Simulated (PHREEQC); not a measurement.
PHREEQC input (ion-association model, phreeqc.dat):

```
SOLUTION 1
  temp 25
  units mol/kgw
  pH 7 charge
  F 0.392
  N(-3) 0.007
  Si 0.063
  P 0.11
  Cl 0.135
END
```

Output (species under 1e-10 mol/kgw left out):

```
Initial solution 1.

-----------------------------Solution composition------------------------------

	Elements           Molality       Moles

	Cl                1.350e-01   1.350e-01
	F                 3.920e-01   3.920e-01
	N(-3)             7.000e-03   7.000e-03
	P                 1.100e-01   1.100e-01
	Si                6.300e-02   6.300e-02

----------------------------Description of solution----------------------------

                                       pH  =   0.695      Charge balance
                                       pe  =   4.000
    Specific Conductance (µS/cm,  25°C)  = 76083
                        Density (g/cm³)  =   1.01129
                               Volume (L)  =   1.01375
                        Activity of water  =   0.990
                 Ionic strength (mol/kgw)  =   3.287e-01
                       Mass of water (kg)  =   1.000e+00
                 Total alkalinity (eq/kg)  =  -6.300e-01
                       Temperature (°C)  =  25.00
                  Electrical balance (eq)  =  -7.650e-11
 Percent error, 100*(Cat-|An|)/(Cat+|An|)  =  -0.00
                               Iterations  =  14
                                  Total H  = 1.116402e+02
                                  Total O  = 5.594709e+01

----------------------------Distribution of species----------------------------

                                               Log       Log       Log    mole V
   Species          Molality    Activity  Molality  Activity     Gamma  cm³/mol

   H+              2.590e-01   2.017e-01    -0.587    -0.695    -0.109      0.00
   H2O             5.551e+01   9.900e-01     1.744    -0.004     0.000     18.07
Cl            1.350e-01
   Cl-             1.350e-01   9.167e-02    -0.870    -1.038    -0.168     18.57
F             3.920e-01
   SiF6-2          6.278e-02   1.568e-02    -1.202    -1.805    -0.602     44.62
   HF              1.522e-02   1.642e-02    -1.818    -1.785     0.033     12.50
   F-              8.143e-05   5.426e-05    -4.089    -4.265    -0.176     -0.81
   HF2-            4.670e-06   3.418e-06    -5.331    -5.466    -0.136     22.57
N(-3)         7.000e-03
   NH4+            7.000e-03   4.429e-03    -2.155    -2.354    -0.199     18.32
P             1.100e-01
   H3PO4           1.047e-01   1.129e-01    -0.980    -0.947     0.033     47.41
   H2PO4-          5.309e-03   3.802e-03    -2.275    -2.420    -0.145     34.09
   HPO4-2          4.685e-09   1.170e-09    -8.329    -8.932    -0.602      8.76
Si            6.300e-02
   SiF6-2          6.278e-02   1.568e-02    -1.202    -1.805    -0.602     44.62
   H4SiO4          2.183e-04   2.355e-04    -3.661    -3.628     0.033     52.08

------------------------------Saturation indices-------------------------------

  Phase               SI** log IAP   log K(298 K,   1 atm)

  Chalcedony       -0.07     -3.62   -3.55  SiO2
  H2(g)            -9.44    -12.54   -3.10  H2
  H2O(g)           -1.51     -0.00    1.50  H2O
  NH3(g)          -12.70    -10.90    1.80  NH3
  O2(g)           -64.42    -67.31   -2.89  O2
  Quartz            0.36     -3.62   -3.98  SiO2
  SiO2(a)          -0.91     -3.62   -2.71  SiO2

**For a gas, SI = log10(fugacity). Fugacity = pressure * phi / 1 atm.
  For ideal gases, phi = 1.
```

No solid was allowed to form. Examples of supersaturated solids here: Quartz (slow to form). Others may be too. Complexes and solids missing from the database can't appear. SiF6-2 is the database's only silicon fluoride. Rows of some solids may be left out of the saturation table. The pe isn't typed and stays at its default of 4, so the indices of metals, sulfur and redox gases mean little. The printed conductance leaves out ions that have no diffusion coefficient in the database.
